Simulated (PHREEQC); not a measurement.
0.07 g of hydrous ferric oxide (600 m²/g; 0.2 weak and 0.005 strong sites per Fe, Dzombak-Morel constants, diffuse double layer) in 1 kg of water with 0.05 mol/kgw of an inert sodium salt and 0.00072 mmol/kgw MnCl2 and 0.0013 mmol/kgw NaAsO2, at 25 °C; the pH is set by adding NaOH or the inert anion's acid. The system is closed to oxygen. The system is closed to CO2. Nothing may precipitate in this run.

The series has 17 steps of pH, from 4 to 12.

All values are PHREEQC results (ion-association model, wateq4f.dat), not measurements.

Problem. Near which pH is half of the Mn sorbed, and on which side is more sorbed?

Solution. Near pH 7.1, with more sorbed at higher pH.

Problem. Near which pH is half of the As sorbed, and on which side is more sorbed?

Solution. Near pH 10.5, with more sorbed at lower pH.
